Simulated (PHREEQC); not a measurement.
Part of a PHREEQC output (ion-association model, phreeqc.dat) (species under 1e-09 mol/kgw left out):

```
Initial solution 1.

-----------------------------Solution composition------------------------------

	Elements           Molality       Moles

	C(4)              2.200e-02   2.200e-02
	Cl                7.000e-02   7.000e-02
	K                 7.000e-02   7.000e-02
	Na                4.400e-02   4.400e-02

----------------------------Description of solution----------------------------

                                       pH  =  11.039      Charge balance
                                       pe  =   4.000
    Specific Conductance (µS/cm,  25°C)  = 12153
                        Density (g/cm³)  =   1.00274
                               Volume (L)  =   1.00483
                        Activity of water  =   0.997
                 Ionic strength (mol/kgw)  =   1.259e-01
                       Mass of water (kg)  =   1.000e+00
                 Total alkalinity (eq/kg)  =   4.400e-02
                       Total CO2 (mol/kg)  =   2.200e-02
                       Temperature (°C)  =  25.00
                  Electrical balance (eq)  =  -2.660e-13
 Percent error, 100*(Cat-|An|)/(Cat+|An|)  =  -0.00
                               Iterations  =   8
                                  Total H  = 1.110154e+02
                                  Total O  = 5.557370e+01

----------------------------Distribution of species----------------------------

                                               Log       Log       Log    mole V
   Species          Molality    Activity  Molality  Activity     Gamma  cm³/mol

   OH-             1.484e-03   1.104e-03    -2.829    -2.957    -0.129     -3.67
   H2O             5.551e+01   9.965e-01     1.744    -0.002     0.000     18.07
C(4)          2.200e-02
   CO3-2           1.620e-02   5.823e-03    -1.791    -2.235    -0.444     -3.99
   NaCO3-          4.320e-03   3.321e-03    -2.364    -2.479    -0.114     -0.14
   HCO3-           1.465e-03   1.135e-03    -2.834    -2.945    -0.111     25.28
   NaHCO3          1.898e-05   1.954e-05    -4.722    -4.709     0.013      1.80
   CO2             2.272e-08   2.339e-08    -7.644    -7.631     0.013     34.43
Cl            7.000e-02
   Cl-             7.000e-02   5.249e-02    -1.155    -1.280    -0.125     18.37
K             7.000e-02
   K+              7.000e-02   5.230e-02    -1.155    -1.282    -0.127      9.27
Na            4.400e-02
   Na+             3.966e-02   3.062e-02    -1.402    -1.514    -0.112     -1.04
   NaCO3-          4.320e-03   3.321e-03    -2.364    -2.479    -0.114     -0.14
   NaHCO3          1.898e-05   1.954e-05    -4.722    -4.709     0.013      1.80

------------------------------Saturation indices-------------------------------

  Phase               SI** log IAP   log K(298 K,   1 atm)

  CO2(g)           -6.16     -7.63   -1.47  CO2
  H2(g)           -30.13    -33.23   -3.10  H2
  H2O(g)           -1.50     -0.00    1.50  H2O
  Halite           -4.36     -2.79    1.57  NaCl
  O2(g)           -23.03    -25.93   -2.89  O2
  Sylvite          -3.46     -2.56    0.90  KCl

**For a gas, SI = log10(fugacity). Fugacity = pressure * phi / 1 atm.
  For ideal gases, phi = 1.
```

**Question.** What share of the C does its main species hold, and what mean charge does dissolved C carry?

**Answer.** CO3-2 holds 74 % of the C; over all its species the charge per C is -1.74.

This is a speciation only: nothing precipitates in the calculation. Rows of some solids may be left out of the saturation table. The pe isn't typed and stays at its default of 4, so the indices of metals, sulfur and redox gases mean little.
